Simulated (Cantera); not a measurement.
An adiabatic, constant-volume homogeneous reactor starts with CH3OH : O2 : N2 = 1 : 3.66 : 13.8 (molar parts), equivalence ratio 0.41, at 1800 K and 1.80 bar. Integrator tolerance rtol = 1e-08.

Cantera simulation using GRI-Mech 3.0 (53 species, 325 reactions); the numbers are that mechanism's predictions, not measurements. GRI-Mech 3.0 was tuned for natural gas; its chemistry of methanol as a main component is partial and can be far from experiment.

Task: What does this change do: initial temperature 1800 to 1000 K?

Result: 
```json
[
 {"quantity": "time of steepest temperature rise", "before": "18.8 µs", "after": "0.374 s"},
 {"quantity": "temperature at 6.00 s", "before": "2674 K", "after": "2169 K"},
 {"quantity": "equilibrium temperature", "before": "2674 K", "after": "2169 K"},
 {"quantity": "x(CH3OH) at 6.00 s", "before": "<1e-12 (gas-phase equilibrium <1e-12)", "after": "<1e-12 (gas-phase equilibrium <1e-12)"},
 {"quantity": "x(O2) at 6.00 s", "before": "0.101 (gas-phase equilibrium 0.101)", "after": "0.109 (gas-phase equilibrium 0.109)"},
 {"quantity": "x(H) at 6.00 s", "before": "0.00150 (gas-phase equilibrium 0.00150)", "after": "2.87e-5 (gas-phase equilibrium 2.87e-5)"},
 {"quantity": "x(H2O2) at 6.00 s", "before": "4.95e-7 (gas-phase equilibrium 4.95e-7)", "after": "2.14e-7 (gas-phase equilibrium 2.14e-7)"},
 {"quantity": "x(CH2O) at 6.00 s", "before": "1.92e-11 (gas-phase equilibrium 1.92e-11)", "after": "<1e-12 (gas-phase equilibrium <1e-12)"}
]
```

Task: What does this change do: initial temperature 1800 to 975 K?

Result: 
```csv
quantity,before,after
time of steepest temperature rise,18.8 µs,0.695 s
temperature at 6.00 s,2674 K,2150 K
equilibrium temperature,2674 K,2150 K
x(CH3OH) at 6.00 s,<1e-12 (gas-phase equilibrium <1e-12),<1e-12 (gas-phase equilibrium <1e-12)
x(O2) at 6.00 s,0.101 (gas-phase equilibrium 0.101),0.109 (gas-phase equilibrium 0.109)
x(H) at 6.00 s,0.00150 (gas-phase equilibrium 0.00150),2.39e-5 (gas-phase equilibrium 2.39e-5)
x(H2O2) at 6.00 s,4.95e-7 (gas-phase equilibrium 4.95e-7),2.05e-7 (gas-phase equilibrium 2.05e-7)
x(CH2O) at 6.00 s,1.92e-11 (gas-phase equilibrium 1.92e-11),<1e-12 (gas-phase equilibrium <1e-12)
```
Below about 1000 K GRI-Mech 3.0 lacks low-temperature oxidation paths.
